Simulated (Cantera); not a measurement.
Charge: 1 mol CF₄, 0.013 mol F₂, held at 1375 K and 0.350 bar.

These are equilibrium values from Cantera (NASA tables, ideal gas, pure condensed phases), not measurements of a reactor. Candidate condensed phases: C; 13 gas species. Gases not in the tables: C₂F₆ and larger saturated fluorocarbons. Kinetics and transport are ignored.

Base state: CF₄ 0.975, F 0.0251, F₂ 0.000100 (mole fractions); condensed: gas only.

Task: What changes in the equilibrium state with this change: temperature from 1375 K to 3248 K?

Result: 
| species | before | after |
|---|---|---|
| F | 0.0251 | 0.704 |
| CF₂ | <1e-9 | 0.208 |
| CF | <1e-9 | 0.0804 |
| CF₄ | 0.975 | 0.000725 |
| CF₃ | <1e-9 | 0.00252 |
| C₃ | <1e-9 | 0.00237 |
| C | <1e-9 | 0.000786 |
| C₂ | <1e-9 | 0.000410 |
| C₂F₂ | <1e-9 | 0.000138 |

Task: What changes in the equilibrium state with this change: CF₄ replaced by CH₂F₂?

Result: 
| species | before | after |
|---|---|---|
| HF | 0 | 0.997 |
| CF₄ | 0.975 | 0.00324 |
| F | 0.0251 | 1.03e-7 |
| F₂ | 0.000100 | <1e-9 |
| C(graphite), mol | 0 | 0.993 |
Further candidate phases: C₆H₆, C₇H₈, C₈H₁₈.

Task: What changes in the equilibrium state with this change: F₂ from 0.013 to 0.15 mol?

Result: 
```json
[
 {"species": "CF₄", "before": "0.975", "after": "0.775"},
 {"species": "F", "before": "0.0251", "after": "0.217"},
 {"species": "F₂", "before": "0.000100", "after": "0.00751"}
]
```
